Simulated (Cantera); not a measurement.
Source: NASA polynomial tables (part measured, part estimated), evaluated in Cantera. Values are per mole of reaction as written; species without (g) are pure solids or liquids, kept so even where they would boil at 1 bar. VO, NbO: taken at fixed stoichiometry.

Problem. Between 300 and 1948 K, where is each reaction favourable under standard conditions?
- 2 V + O₂(g) ⇌ 2 VO
- V + O₂(g) ⇌ 0.5 V₂O₄
- 2 Nb + O₂(g) ⇌ 2 NbO

Solution. 
- 2 V + O₂(g) ⇌ 2 VO: ΔG° is -808 kJ at 300 K and -544 kJ at 1948 K; it stays negative (K > 1). ΔH° is -821 kJ and ΔS° -142 J/K at 1948 K.
- V + O₂(g) ⇌ 0.5 V₂O₄: ΔG° is -659 kJ at 300 K and -409 kJ at 1948 K; it stays negative (K > 1). ΔH° is -628 kJ and ΔS° -112 J/K at 1948 K.
- 2 Nb + O₂(g) ⇌ 2 NbO: ΔG° is -784 kJ at 300 K and -496 kJ at 1948 K; it stays negative (K > 1). ΔH° is -818 kJ and ΔS° -166 J/K at 1948 K.
